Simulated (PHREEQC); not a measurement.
0.013 mol of Quartz (SiO2) reacts with 1 kg of water at 25 °C by the database's rate law, with 0.92 m² per mol, salt factor 1. Oxygen alone is held at its pressure in air (log pO2 = -0.68). No CO2 enters from the air. No other solid was allowed to form.

Computed with PHREEQC (ion-association model, phreeqc.dat).

```csv
time (s),dissolved Si (mol/kgw),SI of Quartz
4.38e7,1.06e-8,-3.99
8.75e7,2.13e-8,-3.69
1.31e8,3.19e-8,-3.52
1.75e8,4.25e-8,-3.39
2.19e8,5.32e-8,-3.29
2.62e8,6.38e-8,-3.22
3.06e8,7.44e-8,-3.15
3.50e8,8.50e-8,-3.09
3.94e8,9.57e-8,-3.04
4.38e8,1.06e-7,-2.99
4.81e8,1.17e-7,-2.95
5.25e8,1.28e-7,-2.91
5.69e8,1.38e-7,-2.88
6.12e8,1.49e-7,-2.85
6.56e8,1.59e-7,-2.82
7.00e8,1.70e-7,-2.79
```
